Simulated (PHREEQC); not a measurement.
2.6 g of hydrous ferric oxide (600 m²/g; 0.2 weak and 0.005 strong sites per Fe, Dzombak-Morel constants, diffuse double layer) in 1 kg of water with 0.01 mol/kgw of an inert sodium salt and 1e-05 mol/kgw NaAsO2, at 25 °C; the pH is set by adding NaOH or the inert anion's acid. No oxygen is let in. CO2 from the air is kept out. No solid was allowed to form.

Base run: PHREEQC, ion-association model, wateq4f.dat. Each further column changes one thing. The table gives surface charge σ (C/m²).

```
pH    base  background salt from 0.01 to 0.001 mol/kgw  oxide from 2.6 to 13 g/kgw  0.0067 mol/kgw NaH2PO4 added
--  ------  ------------------------------------------  --------------------------  ----------------------------
4    0.224                                           ?                       0.251                         0.006
5    0.116                                       0.058                       0.129                        -0.003
6    0.050                                       0.020                           ?                        -0.014
7    0.017                                       0.006                       0.018                             ?
8    0.001                                           ?                       0.001                        -0.043
9   -0.013                                      -0.004                      -0.013                        -0.058
10  -0.041                                      -0.016                      -0.043                             ?
```

Complete the blanks.


- 4, background salt from 0.01 to 0.001 mol/kgw: 0.146
- 6, oxide from 2.6 to 13 g/kgw: 0.053
- 7, 0.0067 mol/kgw NaH2PO4 added: -0.029
- 8, background salt from 0.01 to 0.001 mol/kgw: 0.000
- 10, 0.0067 mol/kgw NaH2PO4 added: -0.083

 H3PO4, which wateq4f.dat lacks, is added to it with the constant of phreeqc.dat.
